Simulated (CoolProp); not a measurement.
The fluid at 293.15 K and 0.0412 MPa (gas) is heated at constant pressure to 371.8 K. The same conditions are run with several fluids, on thermodynamics alone (safety and materials aside).

The numbers come from the reference Helmholtz-energy equation of state of each fluid (n-butane: Bücker 2006; vinyl chloride: Thol 2022; R1234yf: Lemmon 2022; C3F8 (R218): Lemmon 2006; R1224YDZ: Akasaka 2023) in CoolProp.

| fluid | heat (kJ/kg) | final density (kg/m³) |
|---|---|---|
| n-butane | 146 | 0.779 |
| vinyl chloride | 72.9 | 0.836 |
| R1234yf | 75.3 | 1.53 |
| C3F8 (R218) | 66.1 | 2.52 |
| R1224YDZ | 64.8 | 1.99 |
